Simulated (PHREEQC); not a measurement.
Part of a PHREEQC output (ion-association model, phreeqc.dat) (species under 1e-09 mol/kgw left out):

```
Initial solution 1.

-----------------------------Solution composition------------------------------

	Elements           Molality       Moles

	B                 1.700e-01   1.700e-01
	F                 2.040e-02   2.040e-02
	N(-3)             6.800e-03   6.800e-03
	Si                3.400e-03   3.400e-03

----------------------------Description of solution----------------------------

                                       pH  =   3.276      Charge balance
                                       pe  =   4.000
    Specific Conductance (µS/cm,  25°C)  = 709
                        Density (g/cm³)  =   1.00143
                               Volume (L)  =   1.00970
                        Activity of water  =   0.997
                 Ionic strength (mol/kgw)  =   7.530e-03
                       Mass of water (kg)  =   1.000e+00
                 Total alkalinity (eq/kg)  =  -1.360e-02
                       Temperature (°C)  =  25.00
                  Electrical balance (eq)  =   2.438e-13
 Percent error, 100*(Cat-|An|)/(Cat+|An|)  =   0.00
                               Iterations  =   7
                                  Total H  = 1.115521e+02
                                  Total O  = 5.601743e+01

----------------------------Distribution of species----------------------------

                                               Log       Log       Log    mole V
   Species          Molality    Activity  Molality  Activity     Gamma  cm³/mol

   H+              5.740e-04   5.292e-04    -3.241    -3.276    -0.035      0.00
   H2O             5.551e+01   9.969e-01     1.744    -0.001     0.000     18.07
B             1.700e-01
   H3BO3           1.638e-01   1.641e-01    -0.786    -0.785     0.001     39.23
   BF2(OH)2-       2.664e-03   2.432e-03    -2.574    -2.614    -0.040     (0)
   BF4-            2.195e-03   2.004e-03    -2.659    -2.698    -0.040     (0)
   BF3OH-          1.255e-03   1.145e-03    -2.902    -2.941    -0.040     (0)
   BF(OH)3-        5.789e-05   5.285e-05    -4.237    -4.277    -0.040     (0)
   H2BO3-          1.955e-07   1.784e-07    -6.709    -6.749    -0.040     (0)
F             2.040e-02
   BF2(OH)2-       2.664e-03   2.432e-03    -2.574    -2.614    -0.040     (0)
   BF4-            2.195e-03   2.004e-03    -2.659    -2.698    -0.040     (0)
   BF3OH-          1.255e-03   1.145e-03    -2.902    -2.941    -0.040     (0)
   F-              8.875e-04   8.089e-04    -3.052    -3.092    -0.040     -1.26
   HF              6.410e-04   6.421e-04    -3.193    -3.192     0.001     12.50
   SiF6-2          1.564e-04   1.095e-04    -3.806    -3.961    -0.155     42.78
   BF(OH)3-        5.789e-05   5.285e-05    -4.237    -4.277    -0.040     (0)
   HF2-            2.183e-06   1.993e-06    -5.661    -5.701    -0.040     22.11
N(-3)         6.800e-03
   NH4+            6.800e-03   6.183e-03    -2.167    -2.209    -0.041     18.01
   NH3             6.646e-09   6.658e-09    -8.177    -8.177     0.001     24.42
Si            3.400e-03
   H4SiO4          3.244e-03   3.249e-03    -2.489    -2.488     0.001     52.08
   SiF6-2          1.564e-04   1.095e-04    -3.806    -3.961    -0.155     42.78

------------------------------Saturation indices-------------------------------

  Phase               SI** log IAP   log K(298 K,   1 atm)

  Chalcedony        1.07     -2.49   -3.55  SiO2
  H2(g)           -14.60    -17.70   -3.10  H2
  H2O(g)           -1.50     -0.00    1.50  H2O
  NH3(g)           -9.97     -8.18    1.80  NH3
  O2(g)           -54.08    -56.98   -2.89  O2
  Quartz            1.49     -2.49   -3.98  SiO2
  SiO2(a)           0.23     -2.49   -2.71  SiO2

**For a gas, SI = log10(fugacity). Fugacity = pressure * phi / 1 atm.
  For ideal gases, phi = 1.
```

### Question
What share of the F does its main species hold, and what mean charge does dissolved F carry?

### Answer
BF4- holds 43 % of the F; over all its species the charge per F is -0.36.

This is a speciation only: nothing precipitates in the calculation. Saturation is exceeded, for instance for SiO2(a), Quartz (slow to form); the values hold only as long as no solid forms. SiF6-2 is the database's only silicon fluoride. Real BF4- forms and hydrolyses slowly; the run takes it at equilibrium. Rows of some solids may be left out of the saturation table. The pe isn't typed and stays at its default of 4, so the indices of metals, sulfur and redox gases mean little. The printed conductance leaves out ions that have no diffusion coefficient in the database.
